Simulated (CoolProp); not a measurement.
A single-stage vapour-compression cycle with the fluid: evaporating at 248.15 K (dew point), condensing at 315.15 K (bubble point), superheat 8 K, subcooling 8 K, compressor efficiency 0.75, no pressure losses. The same conditions are run with several fluids, on thermodynamics alone (safety and materials aside).

Computed with CoolProp (reference Helmholtz-energy equation of state of each fluid (R404A: Lemmon 2003; R143a: Lemmon and Jacobsen 2000; R1234ze(E): Thol 2016; isobutane: Bücker 2006; CH2F2 (R32): Tillner-Roth 1997; R21: Platzer 1990)). The equations of Platzer and Polt are older, rougher fits. Blends and air are pseudo-pure fits.

Problem. Rank R404A, R143a, R1234ze(E), isobutane, CH2F2 (R32), R21 by cooling COP, highest first.

Solution. R21 (2.31), isobutane (2.18), R1234ze(E) (2.10), CH2F2 (R32) (2.03), R143a (1.96), R404A (1.90)

| fluid | pressure ratio | discharge temperature (K) | refrigerating effect (kJ/kg) | volumetric capacity (kJ/m³) |
|---|---|---|---|---|
| R404A | 7.75 | 342.8 | 109 | 1340 |
| R143a | 7.34 | 346.2 | 127 | 1430 |
| R1234ze(E) | 10.5 | 336.6 | 127 | 542 |
| isobutane | 9.58 | 334.7 | 252 | 412 |
| CH2F2 (R32) | 7.78 | 411.5 | 253 | 2240 |
| R21 | 14.2 | 400.5 | 201 | 216 |
